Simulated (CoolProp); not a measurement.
A single-stage vapour-compression cycle with CF3OCH3 (HFE-143m): evaporating at 324.15 K (dew point), condensing at 349.15 K (bubble point), superheat 8 K, subcooling 8 K, compressor efficiency 0.85, no pressure losses. Each further row changes one setting.

The numbers come from the reference Helmholtz-energy equation of state, Akasaka 2012 in CoolProp.

```tsv
case	cooling COP	pressure ratio	discharge temperature (K)	refrigerating effect (kJ/kg)	volumetric capacity (kJ/m³)
as stated	9.56	1.77	358.8	135	7190
evaporating temperature 329.15 K	12.4	1.57	358.6	137	8350
condensing temperature 344.15 K	12.4	1.59	353.5	143	7640
subcooling 13 K	10.2	1.77	358.8	143	7650
superheat 18 K	9.70	1.77	368.1	147	7350
compressor efficiency 0.75	8.43	1.77	360.1	135	7190
```
